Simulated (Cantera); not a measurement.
A Cantera script and what it prints.

```python
import numpy as np
import cantera as ct

gas_names = """
    C CH CH2 CH3 CH2OH CH3O CH4 CH3OH CN CO CO2 COOH C2 C2H CHCO,ketyl C2H2,acetylene C2H2,vinylidene
    CH2CO,ketene C2H3,vinyl CH3CN CH3CO,acetyl C2H4 C2H4O,ethylen CH3CHO,ethanal CH3COOH (HCOOH)2 C2H5
    C2H6 CH3OCH3 C2H5OH CCN CNC C2N2 C2O C3 C3H3,propargyl C3H4,allene C3H4,propyne C3H4,cyclo-
    C3H5,allyl C3H6,propylene C3H6,cyclo- C3H6O C3H7,n-propyl C3H7,i-propyl C3H8 C3H8O,1propanol
    C3H8O,2propanol C3O2 C4 C4H2 C4H4,1,3-cyclo- C4H6,butadiene C4H6,2-butyne C4H6,cyclo- C4H8,1-butene
    C4H8,cis2-buten C4H8,tr2-butene C4H8,isobutene C4H8,cyclo- (CH3COOH)2 C4H9,n-butyl C4H9,i-butyl
    C4H9,s-butyl C4H9,t-butyl C4H10,isobutane C4H10,n-butane C4N2 C5 C5H6,1,3cyclo- C5H8,cyclo-
    C5H10,1-pentene C5H10,cyclo- C5H11,pentyl C5H11,t-pentyl C5H12,n-pentane C5H12,i-pentane
    CH3C(CH3)2CH3 C6H2 C6H5,phenyl C6H5O,phenoxy C6H6 C6H5OH,phenol C6H10,cyclo- C6H12,1-hexene
    C6H12,cyclo- C6H13,n-hexyl C7H7,benzyl C7H8 C7H8O,cresol C7H14,1-heptene C7H15,n-heptyl
    C7H16,n-heptane C8H8,styrene C8H10,ethylbenz C8H16,1-octene C8H17,n-octyl C8H18,isooctane
    C8H18,n-octane C9H19,n-nonyl C10H8,naphthale C10H21,n-decyl C12H9,o-bipheny C12H10,bipheny H HCN HCO
    HCCN HNC HNCO HNO HNO2 HNO3 HO2 H2 HCHO,formaldehy HCOOH H2O H2O2 N NCO NH NH2 NH3 NH2OH NO NO2 NO3
    N2 N2H2 N2H4 N2O O OH O2 O3 Si SiC SiC2 SiC4H12 SiH SiH2 SiH3 SiH4 SiN SiO SiO2 Si2 Si2C Si2N Si3
""".split()
cond_names = """
    C(gr) C6H6(L) C7H8(L) C8H18(L),n-octa H2O(s) H2O(L) Si(cr) Si(L) SiC(b) SiO2(Lqz) SiO2(hqz) SiO2(L)
    Si2N2O(s) Si3N4(a)
""".split()


def load(file, names, dense=False):
    # The tables refer to 1 bar. Condensed volumes are neglected.
    table = {s.name: s for s in ct.Species.list_from_file(file)}
    out = []
    for n in names:
        d = dict(table[n].input_data)
        d["thermo"] = dict(d["thermo"], **{"reference-pressure": 1e5})
        if dense:
            d["equation-of-state"] = {"model": "constant-volume", "density": "1e6 g/cm^3"}
        out.append(ct.Species.from_dict(d))
    return out


gas = ct.Solution(thermo="ideal-gas", species=load("nasa_gas.yaml", gas_names))
cond = {s.name: ct.Solution(thermo="fixed-stoichiometry", species=[s], name=s.name)
        for s in load("nasa_condensed.yaml", cond_names, dense=True)}
atoms = {
    'HMDSO': {'Si': 2, 'C': 6, 'H': 18, 'O': 1},
    'H2O': {'H': 2, 'O': 1},
    'N2': {'N': 2},
}
top_T = {'C(gr)': 4500, 'SiC(b)': 3050, 'Si2N2O(s)': 2100, 'Si3N4(a)': 2400}  # K; cautious upper limits of use, not melting points


def equilibrate(T, P, feed):
    n = {}
    for name, mol in feed.items():
        for a, k in atoms[name].items():
            n[a] = n.get(a, 0.0) + k * mol
    gas.TPX = T, P, n
    mass = sum(n.values()) * gas.mean_molecular_weight
    gas.equilibrate("TP")
    valid = [c for c in cond.values() if c.min_temp <= T <= top_T.get(c.name, c.max_temp)]
    mix = ct.Mixture([(gas, mass / gas.mean_molecular_weight)] + [(c, 0.0) for c in valid])
    mix.T, mix.P = T, P
    mix.equilibrate("TP", solver="vcs", rtol=1e-11, max_steps=5000)
    return mix


results = []
P = 34  # Pa
for T in [750, 775, 800, 825, 850, 875, 900, 925, 950]:
    for m in [2, 2.9, 4.3, 6.3, 9.1, 13, 19]:
        feed = {'HMDSO': 1, 'H2O': m, 'N2': 52}  # mol
        mix = equilibrate(T, P, feed)
        results.append((T, P, feed, dict(zip(mix.species_names, mix.species_moles))))

for T, P, feed, n in results:
    print(f"{T:7g} {feed['H2O']:10.4g}  " + (" + ".join(c for c in cond_names if n.get(c, 0) > 1e-12) or "gas only"))
```

Result:

```
    750          2  C(gr) + SiO2(Lqz) + Si2N2O(s)
    750        2.9  C(gr) + SiO2(Lqz) + Si2N2O(s)
    750        4.3  C(gr) + SiO2(Lqz)
    750        6.3  C(gr) + SiO2(Lqz)
    750        9.1  C(gr) + SiO2(Lqz)
    750         13  SiO2(Lqz)
    750         19  SiO2(Lqz)
    775          2  C(gr) + SiO2(Lqz) + Si2N2O(s)
    775        2.9  C(gr) + SiO2(Lqz) + Si2N2O(s)
    775        4.3  C(gr) + SiO2(Lqz)
    775        6.3  C(gr) + SiO2(Lqz)
    775        9.1  SiO2(Lqz)
    775         13  SiO2(Lqz)
    775         19  SiO2(Lqz)
    800          2  C(gr) + SiO2(Lqz) + Si2N2O(s)
    800        2.9  C(gr) + SiO2(Lqz) + Si2N2O(s)
    800        4.3  C(gr) + SiO2(Lqz)
    800        6.3  C(gr) + SiO2(Lqz)
    800        9.1  SiO2(Lqz)
    800         13  SiO2(Lqz)
    800         19  SiO2(Lqz)
    825          2  C(gr) + SiO2(Lqz) + Si2N2O(s)
    825        2.9  C(gr) + SiO2(Lqz) + Si2N2O(s)
    825        4.3  C(gr) + SiO2(Lqz)
    825        6.3  C(gr) + SiO2(Lqz)
    825        9.1  SiO2(Lqz)
    825         13  SiO2(Lqz)
    825         19  SiO2(Lqz)
    850          2  C(gr) + SiO2(hqz) + Si2N2O(s)
    850        2.9  C(gr) + SiO2(hqz) + Si2N2O(s)
    850        4.3  C(gr) + SiO2(hqz)
    850        6.3  C(gr) + SiO2(hqz)
    850        9.1  SiO2(hqz)
    850         13  SiO2(hqz)
    850         19  SiO2(hqz)
    875          2  C(gr) + SiO2(hqz) + Si2N2O(s)
    875        2.9  C(gr) + SiO2(hqz) + Si2N2O(s)
    875        4.3  C(gr) + SiO2(hqz)
    875        6.3  C(gr) + SiO2(hqz)
    875        9.1  SiO2(hqz)
    875         13  SiO2(hqz)
    875         19  SiO2(hqz)
    900          2  C(gr) + SiO2(hqz) + Si2N2O(s)
    900        2.9  C(gr) + SiO2(hqz) + Si2N2O(s)
    900        4.3  C(gr) + SiO2(hqz)
    900        6.3  C(gr) + SiO2(hqz)
    900        9.1  SiO2(hqz)
    900         13  SiO2(hqz)
    900         19  SiO2(hqz)
    925          2  C(gr) + SiO2(hqz) + Si2N2O(s)
    925        2.9  C(gr) + SiO2(hqz) + Si2N2O(s)
    925        4.3  C(gr) + SiO2(hqz)
    925        6.3  C(gr) + SiO2(hqz)
    925        9.1  SiO2(hqz)
    925         13  SiO2(hqz)
    925         19  SiO2(hqz)
    950          2  C(gr) + SiO2(hqz) + Si2N2O(s)
    950        2.9  C(gr) + SiO2(hqz) + Si2N2O(s)
    950        4.3  C(gr) + SiO2(hqz) + Si2N2O(s)
    950        6.3  C(gr) + SiO2(hqz)
    950        9.1  SiO2(hqz)
    950         13  SiO2(hqz)
    950         19  SiO2(hqz)
```

Cantera equilibrium calculation (NASA polynomials, part measured and part estimated; ideal gas, pure solids and liquids). The feed counts by its element totals alone. N2 is the only nitrogen source here; it is nearly inert below about 1500 K, so the nitride shown seldom forms there in practice.
